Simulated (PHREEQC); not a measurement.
PHREEQC input (ion-association model, wateq4f.dat):

```
SOLUTION 1
  temp 20
  units mmol/kgw
  pH 7 charge
  Cl 12
  S(6) 0.44
  Ni 0.44
END
```

Output:

```
Initial solution 1.

-----------------------------Solution composition------------------------------

	Elements           Molality       Moles

	Cl                1.200e-02   1.200e-02
	Ni                4.400e-04   4.400e-04
	S(6)              4.400e-04   4.400e-04

----------------------------Description of solution----------------------------

                                       pH  =   1.971      Charge balance
                                       pe  =   4.000
                        Activity of water  =   1.000
                 Ionic strength (mol/kgw)  =   1.337e-02
                       Mass of water (kg)  =   1.000e+00
                 Total alkalinity (eq/kg)  =  -1.200e-02
                       Temperature (°C)  =  20.00
                  Electrical balance (eq)  =   2.287e-11
 Percent error, 100*(Cat-|An|)/(Cat+|An|)  =   0.00
                               Iterations  =   9
                                  Total H  = 1.110244e+02
                                  Total O  = 5.550798e+01

----------------------------Distribution of species----------------------------

                                               Log       Log       Log    mole V
   Species          Molality    Activity  Molality  Activity     Gamma  cm³/mol

   H+              1.183e-02   1.070e-02    -1.927    -1.971    -0.044      0.00
   OH-             7.145e-13   6.344e-13   -12.146   -12.198    -0.052     (0)
   H2O             5.551e+01   9.996e-01     1.744    -0.000     0.000     18.05
Cl            1.200e-02
   Cl-             1.199e-02   1.065e-02    -1.921    -1.973    -0.051     (0)
   NiCl+           8.002e-06   7.126e-06    -5.097    -5.147    -0.050     (0)
   NiCl2           2.748e-07   2.756e-07    -6.561    -6.560     0.001     (0)
H(0)          1.699e-15
   H2              8.496e-16   8.522e-16   -15.071   -15.069     0.001     (0)
Ni            4.400e-04
   Ni+2            4.236e-04   2.663e-04    -3.373    -3.575    -0.202     (0)
   NiSO4           8.157e-06   8.182e-06    -5.088    -5.087     0.001     (0)
   NiCl+           8.002e-06   7.126e-06    -5.097    -5.147    -0.050     (0)
   NiCl2           2.748e-07   2.756e-07    -6.561    -6.560     0.001     (0)
   Ni(SO4)2-2      1.202e-10   7.557e-11    -9.920   -10.122    -0.202     (0)
   NiOH+           2.698e-12   2.402e-12   -11.569   -11.619    -0.050     (0)
   Ni(OH)2         2.318e-19   2.325e-19   -18.635   -18.634     0.001     (0)
   Ni(OH)3-        2.440e-28   2.173e-28   -27.613   -27.663    -0.050     (0)
O(0)          0.000e+00
   O2              0.000e+00   0.000e+00   -63.884   -63.883     0.001     (0)
S(6)          4.400e-04
   SO4-2           2.592e-04   1.646e-04    -3.586    -3.784    -0.197     (0)
   HSO4-           1.726e-04   1.539e-04    -3.763    -3.813    -0.050     (0)
   NiSO4           8.157e-06   8.182e-06    -5.088    -5.087     0.001     (0)
   Ni(SO4)2-2      1.202e-10   7.557e-11    -9.920   -10.122    -0.202     (0)

------------------------------Saturation indices-------------------------------

  Phase               SI** log IAP   log K(293 K,   1 atm)

  Bunsenite       -12.38      0.37   12.75  NiO
  H2(g)           -11.94    -15.07   -3.13  H2
  H2O(g)           -1.64     -0.00    1.64  H2O
  Morenosite       -4.96     -7.36   -2.40  NiSO4:7H2O
  Ni(OH)2         -10.05      0.37   10.42  Ni(OH)2
  Ni4(OH)6SO4     -38.26     -6.26   32.00  Ni4(OH)6SO4
  O2(g)           -61.03    -63.88   -2.85  O2
  Retgersite       -5.31     -7.36   -2.05  NiSO4:6H2O

**For a gas, SI = log10(fugacity). Fugacity = pressure * phi / 1 atm.
  For ideal gases, phi = 1.
```

No solid was allowed to form. Rows of some solids may be left out of the saturation table. The pe isn't typed and stays at its default of 4, so the indices of metals, sulfur and redox gases mean little.
